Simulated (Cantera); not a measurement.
Cantera run:

```python
import numpy as np
import cantera as ct

gas_names = """
    C CF CF2 CF3 CF4 CH CHF3 CH2 CH2F2 CH3 CH3F CH4 C2 C2F2 C2F4 C2H C2HF C2H2,acetylene C2H2,vinylidene
    C2H3,vinyl C2H4 C2H5 C2H6 C3 C3H3,propargyl C3H4,allene C3H4,propyne C3H4,cyclo- C3H5,allyl
    C3H6,propylene C3H6,cyclo- C3H7,n-propyl C3H7,i-propyl C3H8 C4 C4H2 C4H4,1,3-cyclo- C4H6,butadiene
    C4H6,2-butyne C4H6,cyclo- C4H8,1-butene C4H8,cis2-buten C4H8,tr2-butene C4H8,isobutene C4H8,cyclo-
    C4H9,n-butyl C4H9,i-butyl C4H9,s-butyl C4H9,t-butyl C4H10,isobutane C4H10,n-butane C5 C5H6,1,3cyclo-
    C5H8,cyclo- C5H10,1-pentene C5H10,cyclo- C5H11,pentyl C5H11,t-pentyl C5H12,n-pentane C5H12,i-pentane
    CH3C(CH3)2CH3 C6H2 C6H5,phenyl C6H6 C6H10,cyclo- C6H12,1-hexene C6H12,cyclo- C6H13,n-hexyl
    C7H7,benzyl C7H8 C7H14,1-heptene C7H15,n-heptyl C7H16,n-heptane C8H8,styrene C8H10,ethylbenz
    C8H16,1-octene C8H17,n-octyl C8H18,isooctane C8H18,n-octane C9H19,n-nonyl C10H8,naphthale
    C10H21,n-decyl C12H9,o-bipheny C12H10,bipheny F F2 H HF H2 H2F2 H3F3 H4F4 H5F5 H6F6 H7F7
""".split()
cond_names = """
    C(gr) C6H6(L) C7H8(L) C8H18(L),n-octa
""".split()


def load(file, names, dense=False):
    # The tables refer to 1 bar. Condensed volumes are neglected.
    table = {s.name: s for s in ct.Species.list_from_file(file)}
    out = []
    for n in names:
        d = dict(table[n].input_data)
        d["thermo"] = dict(d["thermo"], **{"reference-pressure": 1e5})
        if dense:
            d["equation-of-state"] = {"model": "constant-volume", "density": "1e6 g/cm^3"}
        out.append(ct.Species.from_dict(d))
    return out


gas = ct.Solution(thermo="ideal-gas", species=load("nasa_gas.yaml", gas_names))
cond = {s.name: ct.Solution(thermo="fixed-stoichiometry", species=[s], name=s.name)
        for s in load("nasa_condensed.yaml", cond_names, dense=True)}
atoms = {
    'CF4': {'C': 1, 'F': 4},
    'H2': {'H': 2},
}
top_T = {'C(gr)': 4500}  # K; cautious upper limits of use, not melting points


def equilibrate(T, P, feed):
    n = {}
    for name, mol in feed.items():
        for a, k in atoms[name].items():
            n[a] = n.get(a, 0.0) + k * mol
    gas.TPX = T, P, n
    mass = sum(n.values()) * gas.mean_molecular_weight
    gas.equilibrate("TP")
    valid = [c for c in cond.values() if c.min_temp <= T <= top_T.get(c.name, c.max_temp)]
    mix = ct.Mixture([(gas, mass / gas.mean_molecular_weight)] + [(c, 0.0) for c in valid])
    mix.T, mix.P = T, P
    mix.equilibrate("TP", solver="vcs", rtol=1e-11, max_steps=5000)
    return mix


results = []
feed = {'CF4': 1, 'H2': 0.27}  # mol
T = 2150  # K
for P in [1, 6.8, 46, 320, 2200, 15000, 100000]:
    mix = equilibrate(T, P, feed)
    results.append((T, P, feed, dict(zip(mix.species_names, mix.species_moles))))
    x = sorted(zip(gas.X, gas.species_names), reverse=True)
    print(f"T = {T:g} K  P = {P:g} Pa  gas = {mix.phase_moles(0):.4g} mol")
    print("   x: " + "  ".join(f"{s} {v:.3e}" for v, s in x if v > 0.0001))
    print("   condensed (mol): " + ("  ".join(f"{mix.phase(i).name} {mix.phase_moles(i):.4g}"
          for i in range(1, mix.n_phases) if mix.phase_moles(i) > 1e-12) or "none"))
```

Result:

```
T = 2150 K  P = 1 Pa  gas = 3.947 mol
   x: F 8.416e-01  HF 1.366e-01  CF2 1.370e-02  CF 7.759e-03  H 2.092e-04
   condensed (mol): C(gr) 0.914
T = 2150 K  P = 6.8 Pa  gas = 3.707 mol
   x: F 7.689e-01  HF 1.456e-01  CF2 7.775e-02  CF 7.089e-03  CF4 3.297e-04  CF3 2.006e-04
   condensed (mol): C(gr) 0.6834
T = 2150 K  P = 46 Pa  gas = 3.004 mol
   x: F 5.344e-01  CF2 2.540e-01  HF 1.798e-01  CF4 2.381e-02  CF 4.926e-03  CF3 3.082e-03
   condensed (mol): C(gr) 0.1413
T = 2150 K  P = 320 Pa  gas = 2.036 mol
   x: HF 2.653e-01  CF2 2.473e-01  F 2.435e-01  CF4 2.329e-01  CF3 9.510e-03  CF 1.513e-03
   condensed (mol): none
T = 2150 K  P = 2200 Pa  gas = 1.61 mol
   x: CF4 4.357e-01  HF 3.355e-01  CF2 1.571e-01  F 6.077e-02  CF3 1.037e-02  CF 5.603e-04
   condensed (mol): C(gr) 0.02812
T = 2150 K  P = 15000 Pa  gas = 1.474 mol
   x: CF4 5.436e-01  HF 3.663e-01  CF2 6.721e-02  F 1.522e-02  CF3 7.574e-03  CF 1.403e-04
   condensed (mol): C(gr) 0.08809
T = 2150 K  P = 100000 Pa  gas = 1.43 mol
   x: CF4 5.866e-01  HF 3.775e-01  CF2 2.704e-02  CF3 4.991e-03  F 3.740e-03
   condensed (mol): C(gr) 0.1151
```

Cantera equilibrium calculation (NASA polynomials, part measured and part estimated; ideal gas, pure solids and liquids). The tables' values for C2F4 are old estimates; treat these amounts as uncertain. Gases not in the tables: C2F6 and larger saturated fluorocarbons.
